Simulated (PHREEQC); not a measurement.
A made-up water analysis in mg/L, 25 °C, pH 4.02, pe 11.8: Na 160; K 46.8; Ca 79.8; Mg 103; Cl 222; S(6) as SO4 699; Ba 0.469; Mn(2) 1.46.

Valence states are taken as typed.

Equilibrium calculation in PHREEQC: ion-association model, phreeqc.dat.

| quantity | before | after |
|---|---|---|
| SO4-2 (mol/kgw) | 0.00550 | 0.00463 |
| Mg+2 (mol/kgw) | 0.00306 | 0.00230 |
| Ca+2 (mol/kgw) | 0.00155 | 0.00152 |
| MgSO4 (mol/kgw) | 0.00118 | 0.00195 |
| CaSO4 (mol/kgw) | 0.000445 | 0.000472 |
| SI of Gypsum (CaSO4:2H2O) | -1.02 | -1.01 |
| SI of Halite (NaCl) | -6.07 | -6.11 |

**Question.** Name the change that produced these shifts.
A. Mg from 103 to 309 mg/L
B. S(6) from 699 to 350 mg/L
C. temperature from 25 to 70 °C at the same typed pH

**Answer.** C, temperature from 25 to 70 °C at the same typed pH

Precipitation was switched off in this run. Some of these states are supersaturated (in Barite, for instance). At this temperature some constants are extrapolated from 25 °C, and those without enthalpy data are left unchanged.
